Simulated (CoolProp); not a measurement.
The fluid at 298.15 K and 0.0127 MPa flows at 2.3 m/s in a round tube of 50 mm bore and 0.25 µm roughness, fully developed (64/Re and Nu = 3.66 if laminar; Colebrook and Gnielinski if turbulent). The same conditions are run with several fluids, on thermodynamics alone (safety and materials aside).

Computed with CoolProp (reference Helmholtz-energy equation of state of each fluid (methanol: de Reuck 1993; R1234yf: Lemmon 2022; R125: Lemmon 2005; R236FA: Pan 2012)).

| fluid | Reynolds number | Darcy friction factor | pressure drop (Pa/m) | heat-transfer coefficient (W/(m² K)) | mass flow (kg/h) |
|---|---|---|---|---|---|
| methanol | … | 0.0322 | 0.284 | 1.11 | … |
| R1234yf | … | 0.0365 | 1.13 | 5.09 | 9.52 |
| R125 | 5470 | 0.0365 | … | 4.96 | 10.0 |
| R236FA | 8160 | 0.0326 | 1.35 | 6.30 | 12.7 |

Task: Some entries are withheld; supply them.

Result: 
- methanol, Reynolds number: 1990
- methanol, mass flow (kg/h): 2.71
- R1234yf, Reynolds number: 5440
- R125, pressure drop (Pa/m): 1.19

Transport values come from each fluid's own correlations; those of R1234yf, R236FA are estimates that may be off by 10 % or more.
